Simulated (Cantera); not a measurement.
Feed: 1 mol CCl4, 0.077 mol HCl, 0.068 mol H2, held at 0.0370 bar.

Equilibrium computed with Cantera from the NASA thermochemical tables; the gas is ideal and each condensed phase is pure. Candidate condensed phases: C, C6H6, C7H8, C8H18; 91 gas species. Equilibrium is a limit: real reactors are often held back by kinetics, nucleation or transport. All values below are at 1702 °C.

Base state: Cl 0.880, Cl2 0.0639, HCl 0.0556, C2Cl2 3.56e-5 (mole fractions); condensed: C(graphite).

**Question.** What changes in the equilibrium state with this change: pressure from 0.0370 bar to 0.0133 bar?

**Answer.** 
```tsv
species	before	after
Cl	0.880	0.921
HCl	0.0556	0.0536
Cl2	0.0639	0.0252
C2Cl2	3.56e-5	1.41e-5
C(graphite), mol	1.000	1.000
```
